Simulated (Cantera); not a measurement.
A perfectly stirred reactor is fed with 7.59 % C2H6, 25.8 % O2, 66.6 % N2, at 500000 Pa; it is adiabatic with a 450 K inlet, and is followed from long to short residence time, starting on the burning branch (τ in s: 0.052, 0.024, 0.011, 0.0051, 0.0023, 0.0011, 0.0005, 0.00023, 0.00011, 4.9e-05).

Model: GRI-Mech 3.0 (53 species, 325 reactions), integrated in Cantera.

**Question.** Predict: blow-out, bracketed by the residence times tried; x(C2H6) at τ = 52.0 ms; x(O2) at τ = 52.0 ms; x(HCO) at τ = 52.0 ms; x(CH3) at τ = 52.0 ms; x(OH) at τ = 52.0 ms; x(C2H6) at τ = 1.10 ms; x(O2) at τ = 1.10 ms; x(HCO) at τ = 1.10 ms; x(CH3) at τ = 1.10 ms; x(OH) at τ = 1.10 ms.

**Answer.** 
```json
{
  "blow_out_bracketed_by_the_residence_times_tried": "burning at 49.0 µs, the shortest tried",
  "x(C2H6) at τ = 52.0 ms": "3.05e-8",
  "x(O2) at τ = 52.0 ms": "0.0104",
  "x(HCO) at τ = 52.0 ms": "5.25e-8",
  "x(CH3) at τ = 52.0 ms": "2.89e-7",
  "x(OH) at τ = 52.0 ms": "0.00986",
  "x(C2H6) at τ = 1.10 ms": "1.42e-6",
  "x(O2) at τ = 1.10 ms": "0.0133",
  "x(HCO) at τ = 1.10 ms": "4.87e-7",
  "x(CH3) at τ = 1.10 ms": "1.08e-5",
  "x(OH) at τ = 1.10 ms": "0.0110"
}
```
